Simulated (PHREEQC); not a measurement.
PHREEQC input (ion-association model, phreeqc.dat):

```
SOLUTION 1
  temp 20
  units mol/kgw
  pH 7 charge
  Na 0.1138
  F 0.00124
  K 0.00062
  C(4) 0.11
END
```

Output (species under 1e-08 mol/kgw left out):

```
Initial solution 1.

-----------------------------Solution composition------------------------------

	Elements           Molality       Moles

	C(4)              1.100e-01   1.100e-01
	F                 1.240e-03   1.240e-03
	K                 6.200e-04   6.200e-04
	Na                1.138e-01   1.138e-01

----------------------------Description of solution----------------------------

                                       pH  =   8.436      Charge balance
                                       pe  =   4.000
    Specific Conductance (µS/cm,  20°C)  = 7622
                        Density (g/cm³)  =   1.00514
                               Volume (L)  =   1.00420
                        Activity of water  =   0.996
                 Ionic strength (mol/kgw)  =   1.116e-01
                       Mass of water (kg)  =   1.000e+00
                 Total alkalinity (eq/kg)  =   1.132e-01
                       Total CO2 (mol/kg)  =   1.100e-01
                       Temperature (°C)  =  20.00
                  Electrical balance (eq)  =  -1.410e-11
 Percent error, 100*(Cat-|An|)/(Cat+|An|)  =  -0.00
                               Iterations  =   6
                                  Total H  = 1.111179e+02
                                  Total O  = 5.583553e+01

----------------------------Distribution of species----------------------------

                                               Log       Log       Log    mole V
   Species          Molality    Activity  Molality  Activity     Gamma  cm³/mol

   OH-             2.463e-06   1.859e-06    -5.609    -5.731    -0.122     -3.94
   H2O             5.551e+01   9.963e-01     1.744    -0.002     0.000     18.05
C(4)          1.100e-01
   HCO3-           1.016e-01   7.960e-02    -0.993    -1.099    -0.106     24.82
   NaHCO3          3.803e-03   3.902e-03    -2.420    -2.409     0.011      1.80
   CO3-2           2.430e-03   9.139e-04    -2.614    -3.039    -0.425     -4.57
   NaCO3-          1.436e-03   1.115e-03    -2.843    -2.953    -0.110     -0.76
   CO2             6.882e-04   7.061e-04    -3.162    -3.151     0.011     34.19
F             1.240e-03
   F-              1.197e-03   9.036e-04    -2.922    -3.044    -0.122     -1.11
   NaF             4.292e-05   4.404e-05    -4.367    -4.356     0.011      7.06
K             6.200e-04
   K+              6.200e-04   4.698e-04    -3.208    -3.328    -0.120      9.08
Na            1.138e-01
   Na+             1.085e-01   8.470e-02    -0.964    -1.072    -0.108     -1.34
   NaHCO3          3.803e-03   3.902e-03    -2.420    -2.409     0.011      1.80
   NaCO3-          1.436e-03   1.115e-03    -2.843    -2.953    -0.110     -0.76
   NaF             4.292e-05   4.404e-05    -4.367    -4.356     0.011      7.06

------------------------------Saturation indices-------------------------------

  Phase               SI** log IAP   log K(293 K,   1 atm)

  CO2(g)           -1.74     -3.15   -1.41  CO2
  H2(g)           -24.91    -28.00   -3.09  H2
  H2O(g)           -1.64     -0.00    1.63  H2O
  O2(g)           -35.17    -38.03   -2.85  O2

**For a gas, SI = log10(fugacity). Fugacity = pressure * phi / 1 atm.
  For ideal gases, phi = 1.
```

No solid was allowed to form. Complexes and solids missing from the database can't appear. Rows of some solids may be left out of the saturation table. The pe isn't typed and stays at its default of 4, so the indices of metals, sulfur and redox gases mean little.
